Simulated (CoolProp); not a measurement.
Vapour-liquid equilibrium of R125 (1) + CF3OCH3 (HFE-143m) (2) at 39.85 °C; x and y are mole fractions of (1).

Model: multi-fluid Helmholtz-energy mixture model, Lemmon 2005 and Akasaka 2012; pair parameters Bell 2016, in CoolProp.

Task: Give the bubble pressure and the first vapour's composition at x = 0.05, 0.8, 0.95. Is there an azeotrope?

Result: x = 0.05: 0.9134 MPa, y = 0.087; x = 0.8: 1.738 MPa, y = 0.873; x = 0.95: 1.933 MPa, y = 0.969. No azeotrope shows between x = 0.05 and 0.95.

Pair parameters are fitted to limited data, so mixtures are less certain than the pure fluids.
